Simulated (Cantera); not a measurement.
Input (Python, Cantera):

```python
import numpy as np
import cantera as ct

gas = ct.Solution("gri30.yaml")
gas.TPX = 1475, 180000, {'C2H4': 0.024, 'O2': 0.0015, 'N2': 1}
reactor = ct.IdealGasConstPressureReactor(gas, energy="off", clone=False)
net = ct.ReactorNet([reactor])
net.rtol, net.atol = 1e-08, 1e-18
show = ['C2H4', 'O2', 'NO', 'HCO', 'HCN', 'CO2', 'N2O']
times = np.geomspace(0.001, 3, 14)

steps = ct.SolutionArray(gas, extra=["t"])
rows = []
print(f"{'t/s':>10s}{'T/K':>9s}{'P/Pa':>11s}" + "".join(f"{s:>11s}" for s in show))
for t in times:
    while net.time < t:
        t_next = net.step()
        steps.append(gas.state, t=t_next)
    rows.append([np.interp(t, steps.t, y) for y in (steps.T, steps.P, *steps(*show).X.T)])
    print(f"{t:10.3e}{rows[-1][0]:9.1f}{rows[-1][1]:11.4g}" + "".join(f"{x:11.3e}" for x in rows[-1][2:]))
rate = np.gradient(steps.T, steps.t)
print("integrator steps:", len(steps.t))
if steps.T.max() > steps.T[0] + 200:
    print(f"time of steepest temperature rise: {steps.t[rate.argmax()]:.4e} s")
gas.TPX = 1475, 180000, {'C2H4': 0.024, 'O2': 0.0015, 'N2': 1}
gas.equilibrate("TP")
print(f"equilibrium (TP): T = {gas.T:.1f} K  " + "  ".join(f"{s} {gas[s].X[0]:.3e}" for s in show))
```

It prints:

```
       t/s      T/K       P/Pa       C2H4         O2         NO        HCO        HCN        CO2        N2O
 1.000e-03   1475.0    1.8e+05  1.086e-02  3.682e-04  6.550e-08  3.401e-08  8.318e-07  3.192e-05  9.719e-10
 1.851e-03   1475.0    1.8e+05  7.169e-03  2.182e-04  5.830e-08  8.970e-09  8.891e-07  3.544e-05  9.884e-10
 3.427e-03   1475.0    1.8e+05  4.262e-03  1.322e-04  5.226e-08  2.379e-09  9.081e-07  3.686e-05  8.969e-10
 6.345e-03   1475.0    1.8e+05  2.275e-03  8.148e-05  4.830e-08  6.545e-10  9.142e-07  3.746e-05  7.276e-10
 1.175e-02   1475.0    1.8e+05  1.127e-03  5.000e-05  4.570e-08  2.022e-10  9.162e-07  3.772e-05  5.158e-10
 2.174e-02   1475.0    1.8e+05  5.721e-04  2.930e-05  4.369e-08  7.519e-11  9.171e-07  3.780e-05  3.017e-10
 4.026e-02   1475.0    1.8e+05  3.580e-04  1.533e-05  4.183e-08  3.368e-11  9.177e-07  3.776e-05  1.312e-10
 7.452e-02   1475.0    1.8e+05  3.007e-04  6.404e-06  3.978e-08  1.801e-11  9.182e-07  3.755e-05  3.739e-11
 1.380e-01   1475.0    1.8e+05  2.926e-04  1.711e-06  3.712e-08  1.210e-11  9.187e-07  3.713e-05  6.768e-12
 2.554e-01   1475.0    1.8e+05  2.922e-04  1.835e-07  3.318e-08  1.047e-11  9.195e-07  3.633e-05  7.330e-13
 4.728e-01   1475.0    1.8e+05  2.923e-04  3.194e-09  2.712e-08  1.032e-11  9.206e-07  3.496e-05  9.600e-14
 8.753e-01   1475.0    1.8e+05  2.926e-04  1.785e-12  1.870e-08  1.038e-11  9.222e-07  3.274e-05  4.488e-14
 1.621e+00   1475.0    1.8e+05  2.929e-04  5.842e-17  9.397e-09  1.048e-11  9.242e-07  2.952e-05  1.533e-14
 3.000e+00   1475.0    1.8e+05  2.936e-04  4.692e-17  2.642e-09  1.066e-11  9.263e-07  2.558e-05  3.881e-15
integrator steps: 1644
equilibrium (TP): T = 1475.0 K  C2H4 7.416e-05  O2 3.622e-27  NO 1.554e-16  HCO 1.367e-11  HCN 3.252e-02  CO2 6.854e-11  N2O 1.404e-20
```

Detailed kinetics in Cantera: GRI-Mech 3.0 (53 species, 325 reactions). GRI-Mech 3.0 was tuned for natural gas; its chemistry of ethylene as a main component is partial and can be far from experiment. GRI-Mech 3.0 stops at C3 and has no aromatics, soot or wall deposition, so with more carbon than oxygen in the feed, carbon stays in small species such as C2H2 where larger ones or solid carbon would form.
